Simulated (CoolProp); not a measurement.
A single-stage vapour-compression cycle with the fluid: evaporating at 235.15 K (dew point), condensing at 305.15 K (bubble point), superheat 2 K, subcooling 5 K, compressor efficiency 0.85, no pressure losses. The same conditions are run with several fluids, on thermodynamics alone (safety and materials aside).

Computed with CoolProp (reference Helmholtz-energy equation of state of each fluid (R1123: Akasaka 2020; R21: Platzer 1990; fluoroethane (R161): Wu 2012; R407C: Lemmon 2003; trans-2-butene: Lemmon 2005; R1234ze(E): Thol 2016)). The equations of Platzer and Polt are older, rougher fits. Blends and air are pseudo-pure fits.

```tsv
fluid	cooling COP	pressure ratio	discharge temperature (K)	refrigerating effect (kJ/kg)	volumetric capacity (kJ/m³)
R1123	1.86	8.57	335.9	114	[?]
R21	2.32	21.5	382.7	198	112
fluoroethane (R161)	2.18	11.2	357.8	290	725
R407C	1.86	[?]	352.7	151	648
trans-2-butene	2.27	16.8	330.3	298	148
R1234ze(E)	[?]	15.0	[?]	122	295
```

### Question
Some entries are withheld; supply them.

### Answer

- R1123, volumetric capacity (kJ/m³): 1500
- R407C, pressure ratio: 15.1
- R1234ze(E), cooling COP: 2.08
- R1234ze(E), discharge temperature (K): 317.9
